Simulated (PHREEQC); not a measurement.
HCl is added in steps, without added water, to 1 kg of water holding 0.0035 mol HF, 0.00025 mol H2SiF6, 1.6e-05 mol H3AsO4 and 0.0001 mol H2SO4, at 25 °C. Oxygen is held at 0.21 atm. No CO2 enters from the air. No solid was allowed to form.

Base run: PHREEQC, ion-association model, wateq4f.dat. Each further column changes one thing. The table gives HSO4- (mol/kgw).

```tsv
HCl added (mol)	base	metal-ligand complexes left out	Debye-Hückel limiting law	Davies equation for every ion	all activity coefficients set to 1
0	1.22e-5	1.22e-5	1.20e-5	1.21e-5	1.40e-5
0.001219	1.70e-5	1.70e-5	1.67e-5	1.69e-5	2.02e-5
0.002437	2.16e-5	2.16e-5	2.11e-5	2.15e-5	2.61e-5
0.003656	2.58e-5	2.58e-5	2.50e-5	2.56e-5	3.15e-5
0.004875	2.95e-5	2.95e-5	2.85e-5	2.92e-5	3.62e-5
0.006094	3.27e-5	3.27e-5	3.15e-5	3.24e-5	4.05e-5
0.006906	3.47e-5	3.47e-5	3.33e-5	3.44e-5	4.30e-5
0.008125	3.75e-5	3.75e-5	3.58e-5	3.70e-5	4.65e-5
0.009344	3.99e-5	3.99e-5	3.80e-5	3.94e-5	4.96e-5
0.01056	4.21e-5	4.21e-5	4.00e-5	4.16e-5	5.23e-5
0.01178	4.41e-5	4.41e-5	4.18e-5	4.36e-5	5.48e-5
0.013	4.60e-5	4.60e-5	4.34e-5	4.54e-5	5.71e-5
```

SiF6-2 is the database's only silicon fluoride.
